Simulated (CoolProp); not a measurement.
A single-stage vapour-compression cycle with the fluid: evaporating at 200.15 K (dew point), condensing at 225.15 K (bubble point), superheat 0 K, subcooling 0 K, compressor efficiency 0.8, no pressure losses. The same conditions are run with several fluids, on thermodynamics alone (safety and materials aside).

Model: reference Helmholtz-energy equation of state of each fluid (CHF3 (R23): Penoncello 2003; R125: Lemmon 2005; CH3F (R41): Lemmon 2006; ethylene: Smukala 2000; R143a: Lemmon and Jacobsen 2000; C3F8 (R218): Lemmon 2006), in CoolProp.

| fluid | cooling COP | pressure ratio | discharge temperature (K) | refrigerating effect (kJ/kg) | volumetric capacity (kJ/m³) |
|---|---|---|---|---|---|
| CHF3 (R23) | 5.64 | 3.13 | 258.7 | 199 | 1480 |
| R125 | 5.80 | 4.10 | 241.3 | 150 | 272 |
| CH3F (R41) | 5.65 | 3.13 | 274.0 | 427 | 1240 |
| ethylene | 5.48 | 2.47 | 257.0 | 366 | 3130 |
| R143a | 5.83 | 3.93 | 248.9 | 211 | 271 |
| C3F8 (R218) | 5.66 | 4.31 | 227.6 | 94.2 | 148 |
